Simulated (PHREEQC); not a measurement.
PHREEQC input (ion-association model, phreeqc.dat):

```
SOLUTION 1
  temp 20
  units mol/kgw
  pH 7 charge
  Cl 0.36023
  Zn 0.18
  Na 0.00023
  S(6) 0.0054
END
```

Output:

```
Initial solution 1.

-----------------------------Solution composition------------------------------

	Elements           Molality       Moles

	Cl                3.602e-01   3.602e-01
	Na                2.300e-04   2.300e-04
	S(6)              5.400e-03   5.400e-03
	Zn                1.800e-01   1.800e-01

----------------------------Description of solution----------------------------

                                       pH  =   2.099      Charge balance
                                       pe  =   4.000
    Specific Conductance (µS/cm,  20°C)  = 25604
                        Density (g/cm³)  =   1.02069
                               Volume (L)  =   1.00430
                        Activity of water  =   0.991
                 Ionic strength (mol/kgw)  =   4.848e-01
                       Mass of water (kg)  =   1.000e+00
                 Total alkalinity (eq/kg)  =  -1.080e-02
                       Temperature (°C)  =  20.00
                  Electrical balance (eq)  =   1.014e-09
 Percent error, 100*(Cat-|An|)/(Cat+|An|)  =   0.00
                               Iterations  =   9
                                  Total H  = 1.110232e+02
                                  Total O  = 5.552782e+01

----------------------------Distribution of species----------------------------

                                               Log       Log       Log    mole V
   Species          Molality    Activity  Molality  Activity     Gamma  cm³/mol

   H+              1.039e-02   7.968e-03    -1.983    -2.099    -0.115      0.00
   OH-             1.337e-12   8.516e-13   -11.874   -12.070    -0.196     -3.20
   H2O             5.551e+01   9.912e-01     1.744    -0.004     0.000     18.05
Cl            3.602e-01
   Cl-             3.263e-01   2.134e-01    -0.486    -0.671    -0.184     18.50
   ZnCl+           2.306e-02   1.509e-02    -1.637    -1.821    -0.184    -20.48
   ZnCl2           2.955e-03   3.304e-03    -2.529    -2.481     0.048    112.53
   ZnCl3-          1.173e-03   7.675e-04    -2.931    -3.115    -0.184     13.30
   ZnCl4-2         3.588e-04   7.886e-05    -3.445    -4.103    -0.658    148.28
   ZnOHCl          2.585e-08   2.890e-08    -7.588    -7.539     0.048     (0)
H(0)          8.457e-16
   H2              4.229e-16   4.728e-16   -15.374   -15.325     0.048     28.61
Na            2.300e-04
   Na+             2.295e-04   1.653e-04    -3.639    -3.782    -0.143     -0.89
   NaSO4-          4.974e-07   3.459e-07    -6.303    -6.461    -0.158     20.00
   NaOH            1.259e-26   1.407e-26   -25.900   -25.852     0.048     (0)
O(0)          0.000e+00
   O2              0.000e+00   0.000e+00   -63.427   -63.378     0.048     29.98
S(6)          5.400e-03
   ZnSO4           2.859e-03   3.196e-03    -2.544    -2.495     0.048     22.58
   SO4-2           2.052e-03   4.313e-04    -2.688    -3.365    -0.677     16.19
   HSO4-           4.088e-04   3.003e-04    -3.388    -3.522    -0.134     40.47
   Zn(SO4)2-2      4.005e-05   1.165e-05    -4.397    -4.934    -0.536    -11.09
   NaSO4-          4.974e-07   3.459e-07    -6.303    -6.461    -0.158     20.00
Zn            1.800e-01
   Zn+2            1.496e-01   3.287e-02    -0.825    -1.483    -0.658    -23.93
   ZnCl+           2.306e-02   1.509e-02    -1.637    -1.821    -0.184    -20.48
   ZnCl2           2.955e-03   3.304e-03    -2.529    -2.481     0.048    112.53
   ZnSO4           2.859e-03   3.196e-03    -2.544    -2.495     0.048     22.58
   ZnCl3-          1.173e-03   7.675e-04    -2.931    -3.115    -0.184     13.30
   ZnCl4-2         3.588e-04   7.886e-05    -3.445    -4.103    -0.658    148.28
   Zn(SO4)2-2      4.005e-05   1.165e-05    -4.397    -4.934    -0.536    -11.09
   ZnOHCl          2.585e-08   2.890e-08    -7.588    -7.539     0.048     (0)
   ZnOH+           4.151e-09   3.049e-09    -8.382    -8.516    -0.134     (0)
   Zn(OH)2         5.728e-15   6.404e-15   -14.242   -14.194     0.048     (0)
   Zn(OH)3-        3.430e-24   2.519e-24   -23.465   -23.599    -0.134     (0)
   Zn(OH)4-2       1.707e-34   4.967e-35   -33.768   -34.304    -0.536     (0)

------------------------------Saturation indices-------------------------------

  Phase               SI** log IAP   log K(293 K,   1 atm)

  H2(g)           -12.24    -15.33   -3.09  H2
  H2O(g)           -1.64     -0.00    1.63  H2O
  Halite           -6.02     -4.45    1.57  NaCl
  O2(g)           -60.52    -63.38   -2.85  O2
  Zn(OH)2(e)       -8.79      2.71   11.50  Zn(OH)2

**For a gas, SI = log10(fugacity). Fugacity = pressure * phi / 1 atm.
  For ideal gases, phi = 1.
```

No solid was allowed to form. Species that the database lacks are ignored. Rows of some solids may be left out of the saturation table. The pe isn't typed and stays at its default of 4, so the indices of metals, sulfur and redox gases mean little. The printed conductance leaves out ions that have no diffusion coefficient in the database.
